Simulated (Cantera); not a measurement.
**Thermodynamics of titanium nitride, carbide and oxide coatings, feed Ti(NMe₂)₄ + C₃H₈ + N₂**

Input: 1 mol Ti(NMe₂)₄, 0.9 mol C₃H₈, 20 mol N₂, at 1077 °C.

Equilibrium computed with Cantera from the NASA thermochemical tables; the gas is ideal and each condensed phase is pure. Candidate condensed phases: C, C₆H₆, C₇H₈, C₈H₁₈, Ti, TiC, TiN; 93 gas species. The feed counts by its element totals alone. TiN, TiC: taken at fixed stoichiometry. Condensed phases not in the tables: solid solutions among these carbides, nitrides and lower oxides. Kinetics and transport are ignored.

From 0.0750 Torr to 0.473 Torr the condensed part is C(graphite) + TiC(s). From 3.00 Torr to 750 Torr the condensed part is C(graphite) + TiN(s).

| P (Pa) | log p N₂ | log p H₂ | log p CH₄ | log p HCN | n C(graphite) | n TiC(s) | n TiN(s) |
|---|---|---|---|---|---|---|---|
| 10 | -4.23 | -4.38 | -11.00 | -7.79 | 9.69 | 1.00 | 0 |
| 63 | -3.43 | -3.58 | -9.40 | -7.00 | 9.69 | 1.00 | 0 |
| 400 | -2.63 | -2.77 | -7.79 | -6.19 | 10.7 | 0 | 1.00 |
| 2500 | -1.84 | -1.98 | -6.20 | -5.40 | 10.7 | 0 | 1.00 |
| 16000 | -1.03 | -1.17 | -4.58 | -4.59 | 10.7 | 0 | 1.00 |
| 100000 | -0.24 | -0.38 | -3.00 | -3.79 | 10.7 | 0 | 1.00 |
log p: log10 of the partial pressure in bar; n: condensed amount in mol.
